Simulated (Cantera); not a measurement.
## Adiabatic ignition

An adiabatic, constant-pressure homogeneous reactor starts with CH3OH : O2 : N2 = 1 : 1.36 : 5.13 (molar parts), equivalence ratio 1.1, at 1598 K and 3.80 bar.

Cantera simulation using GRI-Mech 3.0 (53 species, 325 reactions); the numbers are that mechanism's predictions, not measurements. GRI-Mech 3.0 was tuned for natural gas; its chemistry of methanol as a main component is partial and can be far from experiment.

```
t (s)     T (K)  x CH3OH    x O2    x CH2O    x H2O2      x NO   x CH2CO    x C2H2
--------  -----  -------  ------  --------  --------  --------  --------  --------
1.00e-6    1598    0.133   0.181  0.000105   3.53e-7    <1e-12  7.22e-12  8.44e-11
3.05e-6    1598    0.133   0.181  0.000420   8.54e-6    <1e-12  7.85e-11  2.69e-10
9.32e-6    1601    0.130   0.180   0.00272  0.000121  3.93e-12   1.40e-9  9.73e-10
2.85e-5    2040   0.0128  0.0990    0.0216  0.000236   1.82e-8   7.96e-6   4.95e-7
8.69e-5    2865   <1e-12  0.0159   1.90e-9   6.83e-7   0.00106    <1e-12    <1e-12
0.000265   2863   <1e-12  0.0148   1.93e-9   6.60e-7   0.00404    <1e-12    <1e-12
0.000809   2855   <1e-12  0.0136   1.98e-9   6.25e-7   0.00791    <1e-12    <1e-12
0.00247    2854   <1e-12  0.0133   1.99e-9   6.17e-7   0.00875    <1e-12    <1e-12
0.00754    2854   <1e-12  0.0133   1.99e-9   6.17e-7   0.00876    <1e-12    <1e-12
0.0230     2854   <1e-12  0.0133   1.99e-9   6.17e-7   0.00876    <1e-12    <1e-12
0.0703     2854   <1e-12  0.0133   1.99e-9   6.17e-7   0.00876    <1e-12    <1e-12
0.215      2854   <1e-12  0.0133   1.99e-9   6.17e-7   0.00876    <1e-12    <1e-12
0.655      2854   <1e-12  0.0133   1.99e-9   6.17e-7   0.00876    <1e-12    <1e-12
2.00       2854   <1e-12  0.0133   1.99e-9   6.17e-7   0.00876    <1e-12    <1e-12
```
x: mole fraction; the columns are a selection and need not sum to one.

time of steepest temperature rise: 29.0 µs
temperature at 2.00 s: 2854 K
equilibrium temperature: 2854 K
x(CH3OH) at 2.00 s: <1e-12 (gas-phase equilibrium <1e-12)
x(O2) at 2.00 s: 0.0133 (gas-phase equilibrium 0.0133)
x(CH2O) at 2.00 s: 1.99e-9 (gas-phase equilibrium 1.99e-9)
